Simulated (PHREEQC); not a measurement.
A made-up water analysis in mg/kgw, 25 °C, pH 3.47, pe 8.1: Na 1890; K 86.8; Ca 13.8; Mg 190; Cl 964; S(6) as SO4 3740; Sr 78.4; Zn 3.71; Cu(2) 0.844; Mn(2) 4.31.

Valence states are taken as typed.

The numbers come from PHREEQC with the ion-association model, phreeqc.dat.

This is a speciation only: nothing precipitates in the calculation.

Question: Order these Zn species by the share of Zn that they hold, largest first: ZnSO4, Zn+2, Zn(SO4)2-2, ZnCl+.

Answer: Zn+2 (49 %), ZnSO4 (40 %), Zn(SO4)2-2 (9.9 %), ZnCl+ (1.2 %)

Question: Order these Mn species by the share of Mn that they hold, largest first: MnCl+, MnSO4, Mn+2.

Answer: Mn+2 (58 %), MnSO4 (39 %), MnCl+ (2.4 %)

The pH is 3.47 and the ionic strength 0.126 mol/kgw. Examples of supersaturated solids here: Celestite. Others may be too.
